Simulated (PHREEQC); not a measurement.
Predominance of Mn at 25 °C: total Mn 2e-05 mol/kgw, in an inert sodium salt; pH is set by adding NaOH or an inert acid, and the ionic strength runs from 0.10 to 0.63 mol/kgw over the map. No CO2 enters from the air. The second axis is log10 of total C(4) in mol/kgw; Mn is present as Mn(2), closed to oxygen. Solids allowed: Rhodochrosite, Pyrochroite. Others were left out.  Each point names the form that holds most of the Mn.

The numbers come from PHREEQC with the ion-association model, wateq4f.dat.

```
log total C(4) | pH from 4 to 13 in steps of 0.56
    -1 | 11114222222222233
  -1.5 | 11111222222222233
    -2 | 11111122222222333
  -2.5 | 11111122222222333
    -3 | 11111112222222333
  -3.5 | 11111111222223333
    -4 | 11111111122223333
  -4.5 | 11111111111233333
    -5 | 11111111111133333
  -5.5 | 11111111111133333
    -6 | 11111111111133333
  -6.5 | 11111111111133333
    -7 | 11111111111133333
```

Key: 1 = Mn+2, 2 = Rhodochrosite (solid), 3 = Pyrochroite (solid), 4 = MnHCO3+.

Phases and species missing from the database can't appear, and slow reactions may keep a real system off this map.
